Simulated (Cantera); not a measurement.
Input: 1 mol SiH2Cl2, 0.0074 mol C2H4, a varied amount of H2, held at 2400 Pa.

These are equilibrium values from Cantera (NASA tables, ideal gas, pure condensed phases), not measurements of a reactor. Candidate condensed phases: C, C6H6, C7H8, C8H18, Si, SiC; 109 gas species. Mutual solubility and eutectic melting of coexisting phases are not modelled. The tables' values for SiCl3 are old estimates. Kinetics and transport are ignored.

Task: What condenses at these points (T in °C, n(H2) in mol): (1702, 13); (2102, 2.3); (1702, 1.3); (1302, 4.1); (2202, 4.1); (2102, 120)?

Result: 
| T (°C) | n(H2) in mol | condensed phases | Si condensed (%) |
|---|---|---|---|
| 1702 | 13 | Si + SiC | 63.8 |
| 2102 | 2.3 | Si | 0.6 |
| 1702 | 1.3 | Si + SiC | 35.1 |
| 1302 | 4.1 | Si + SiC | 44.2 |
| 2202 | 4.1 | gas only | 0.0 |
| 2102 | 120 | gas only | 0.0 |
